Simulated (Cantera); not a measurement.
Standard-state values (1 bar) from the NASA 1993 polynomials, evaluated with Cantera. Values are per mole of reaction as written; species without (g) are pure solids or liquids, kept so even where they would boil at 1 bar.

Question: Between 300 and 1498 K, where is each reaction favourable under standard conditions?
- PbO(g) + Cl₂(g) → O(g) + PbCl₂

Answer: 
- PbO(g) + Cl₂(g) → O(g) + PbCl₂: ΔG° is -131 kJ at 300 K and 0 kJ at 1498 K; it changes sign between 1423 and 1498 K. ΔH° is -101 kJ and ΔS° -67 J/K at 1498 K.
